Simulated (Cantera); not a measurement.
A Cantera script and what it prints.

```python
import numpy as np
import cantera as ct

gas_names = """
    CHCL3 CH4 C3H8
""".split()
cond_names = """
    Ti(a) Ti(b) Ti(L) TiCL4(L)
""".split()


# ... load() reads the species with a 1 bar reference pressure and builds the phases ...
species = {s.name: s for s in load("nasa_gas.yaml", gas_names) + load("nasa_condensed.yaml", cond_names)}
# Each term lists the table entries of one substance; the one whose range holds T is used.
reactions = {
    '4 CHCl3(g) + 5 CH4(g) + 3 Ti = 3 TiCl4 + 3 C3H8(g)':
        [(-4, ['CHCL3']), (-5, ['CH4']), (-3, ['Ti(a)', 'Ti(b)', 'Ti(L)']), (3, ['TiCL4(L)']), (3, ['C3H8'])],
}


def pick(names, T):
    return next(species[n] for n in names if species[n].thermo.min_temp <= T <= species[n].thermo.max_temp)


results = []
for label, terms in reactions.items():
    print(label)
    print("     T/K   dH/kJ  dS/(J/K)   dG/kJ   log10 K")
    for T in [375, 385, 395, 405, 415, 425, 435, 445, 455, 465, 475]:
        used = [(nu, pick(names, T)) for nu, names in terms]
        dH = sum(nu * s.thermo.h(T) for nu, s in used) / 1e6
        dS = sum(nu * s.thermo.s(T) for nu, s in used) / 1e3
        dG = dH - T * dS / 1e3
        logK = -dG * 1e6 / (ct.gas_constant * T * np.log(10))
        results.append((label, T, dH, dS, dG, logK, [s.name for _, s in used]))
        print(f"{T:8g} {dH:8.1f} {dS:8.1f} {dG:8.1f} {logK:8.2f}")
```

Result:

```
4 CHCl3(g) + 5 CH4(g) + 3 Ti = 3 TiCl4 + 3 C3H8(g)
     T/K   dH/kJ  dS/(J/K)   dG/kJ   log10 K
     375  -1931.1   -606.2  -1703.8   237.32
     385  -1929.7   -602.5  -1697.7   230.34
     395  -1928.3   -598.9  -1691.7   223.71
     405  -1926.9   -595.4  -1685.8   217.42
     415  -1925.5   -592.0  -1679.8   211.43
     425  -1924.1   -588.6  -1673.9   205.73
     435  -1922.7   -585.4  -1668.1   200.30
     445  -1921.3   -582.2  -1662.2   195.11
     455  -1919.9   -579.1  -1656.4   190.15
     465  -1918.5   -576.0  -1650.6   185.42
     475  -1917.1   -573.0  -1644.9   180.88
```

Source: NASA polynomial tables (part measured, part estimated), evaluated in Cantera. Condensed species are held in their standard states even where they would react or evaporate.
